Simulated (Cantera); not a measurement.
What does this Cantera script print?

```python
import numpy as np
import cantera as ct

gas = ct.Solution("gri30.yaml")
gas.TPX = 350, 13332, {'CH4': 1, 'C2H6': 0.32, 'O2': 2.84, 'N2': 11.1}
flame = ct.FreeFlame(gas, width=0.16)
flame.set_refine_criteria(ratio=3, slope=0.08, curve=0.16)
flame.transport_model = "unity-Lewis-number"
flame.solve(loglevel=0, auto=True)
z, T = flame.grid, flame.T
thick = (T[-1] - T[0]) / np.gradient(T, z).max()
show = ['CH4', 'C2H6', 'O2', 'CH2CO', 'H2O2', 'H2']
print(f"laminar burning velocity  {flame.velocity[0] * 100:.3f} cm/s")
print(f"burnt temperature         {T[-1]:.1f} K")
print(f"thermal thickness         {thick * 1e3:.4f} mm")
print(f"grid points               {len(z)}")
z0 = z[flame.heat_release_rate.argmax()]
print(f"{'z/mm':>9s}{'T/K':>9s}{'u/(m/s)':>9s}" + "".join(f"{s:>11s}" for s in show))
rows = []
for k in (-3, -2, -1.5, -1, -0.5, -0.25, 0, 0.25, 0.5, 1, 2, 4, 8):
    zz = z0 + k * thick
    rows.append([k * thick, np.interp(zz, z, T), np.interp(zz, z, flame.velocity),
                 *(np.interp(zz, z, flame.X[gas.species_index(s)]) for s in show)])
    print(f"{rows[-1][0] * 1e3:9.3f}{rows[-1][1]:9.1f}{rows[-1][2]:9.3f}" + "".join(f"{x:11.3e}" for x in rows[-1][3:]))
```

Output:

```
laminar burning velocity  44.652 cm/s
burnt temperature         2185.2 K
thermal thickness         3.0137 mm
grid points               152
     z/mm      T/K  u/(m/s)        CH4       C2H6         O2      CH2CO       H2O2         H2
   -9.041    350.1    0.447  6.553e-02  2.097e-02  1.861e-01  1.731e-08  8.975e-09  2.595e-06
   -6.027    351.5    0.448  6.547e-02  2.095e-02  1.860e-01  2.246e-07  1.151e-07  3.366e-05
   -4.521    358.0    0.457  6.520e-02  2.085e-02  1.853e-01  1.223e-06  6.003e-07  1.833e-04
   -3.014    424.8    0.543  6.246e-02  1.982e-02  1.790e-01  1.151e-05  4.101e-06  1.725e-03
   -1.507    849.1    1.105  4.372e-02  1.286e-02  1.357e-01  8.319e-05  8.198e-06  1.226e-02
   -0.753   1265.0    1.679  2.351e-02  5.381e-03  8.912e-02  1.627e-04  5.006e-06  2.347e-02
    0.000   1667.1    2.258  4.046e-03  2.141e-04  3.981e-02  1.132e-04  3.189e-07  2.936e-02
    0.753   1782.3    2.423  1.064e-04  1.490e-07  1.969e-02  6.773e-06  7.952e-08  2.243e-02
    1.507   1803.4    2.450  1.626e-06  5.030e-11  1.588e-02  1.241e-07  7.681e-08  2.190e-02
    3.014   1829.7    2.481  1.150e-09  4.101e-16  1.410e-02  8.426e-11  6.827e-08  2.274e-02
    6.027   1866.8    2.524  7.253e-13  2.292e-20  1.288e-02  5.172e-14  5.663e-08  2.227e-02
   12.055   1920.2    2.585  5.960e-17  5.849e-27  1.131e-02  2.730e-19  4.296e-08  2.091e-02
   24.110   1985.5    2.659  4.045e-17  6.781e-30  9.245e-03  8.672e-20  3.050e-08  1.899e-02
```

Detailed kinetics in Cantera: GRI-Mech 3.0 (53 species, 325 reactions). Unity Lewis numbers drop preferential diffusion, which matters most where H2 and H carry the flame. Burning velocities carry a grid error of a few per cent, more on coarse grids.
